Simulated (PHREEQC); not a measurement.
PHREEQC input (ion-association model, phreeqc.dat):

```
SOLUTION 1
  temp 25
  units mol/kgw
  pH 7 charge
  K 0.015
  Si 0.001
  Na 0.002
END
```

Output (species under 1e-12 mol/kgw left out):

```
Initial solution 1.

-----------------------------Solution composition------------------------------

	Elements           Molality       Moles

	K                 1.500e-02   1.500e-02
	Na                2.000e-03   2.000e-03
	Si                1.000e-03   1.000e-03

----------------------------Description of solution----------------------------

                                       pH  =  12.138      Charge balance
                                       pe  =   4.000
    Specific Conductance (µS/cm,  25°C)  = 3976
                        Density (g/cm³)  =   0.99794
                               Volume (L)  =   1.00306
                        Activity of water  =   0.999
                 Ionic strength (mol/kgw)  =   1.712e-02
                       Mass of water (kg)  =   1.000e+00
                 Total alkalinity (eq/kg)  =   1.700e-02
                       Temperature (°C)  =  25.00
                  Electrical balance (eq)  =  -8.233e-12
 Percent error, 100*(Cat-|An|)/(Cat+|An|)  =  -0.00
                               Iterations  =   9
                                  Total H  = 1.110312e+02
                                  Total O  = 5.552610e+01

----------------------------Distribution of species----------------------------

                                               Log       Log       Log    mole V
   Species          Molality    Activity  Molality  Activity     Gamma  cm³/mol

   OH-             1.589e-02   1.390e-02    -1.799    -1.857    -0.058     -4.00
   H2O             5.551e+01   9.994e-01     1.744    -0.000     0.000     18.07
K             1.500e-02
   K+              1.500e-02   1.313e-02    -1.824    -1.882    -0.058      9.09
Na            2.000e-03
   Na+             2.000e-03   1.761e-03    -2.699    -2.754    -0.055     -1.34
Si            1.000e-03
   H3SiO4-         8.777e-04   7.699e-04    -3.057    -3.114    -0.057     28.07
   H2SiO4-2        1.185e-04   7.196e-05    -3.926    -4.143    -0.217     (0)
   H4SiO4          3.785e-06   3.800e-06    -5.422    -5.420     0.002     52.08

------------------------------Saturation indices-------------------------------

  Phase               SI** log IAP   log K(298 K,   1 atm)

  Chalcedony       -1.87     -5.42   -3.55  SiO2
  H2(g)           -32.32    -35.43   -3.10  H2
  H2O(g)           -1.50     -0.00    1.50  H2O
  O2(g)           -18.64    -21.53   -2.89  O2
  Quartz           -1.44     -5.42   -3.98  SiO2
  SiO2(a)          -2.71     -5.42   -2.71  SiO2

**For a gas, SI = log10(fugacity). Fugacity = pressure * phi / 1 atm.
  For ideal gases, phi = 1.
```

Precipitation was switched off in this run. Complexes and solids missing from the database can't appear. Rows of some solids may be left out of the saturation table. The pe isn't typed and stays at its default of 4, so the indices of metals, sulfur and redox gases mean little. The printed conductance leaves out ions that have no diffusion coefficient in the database.
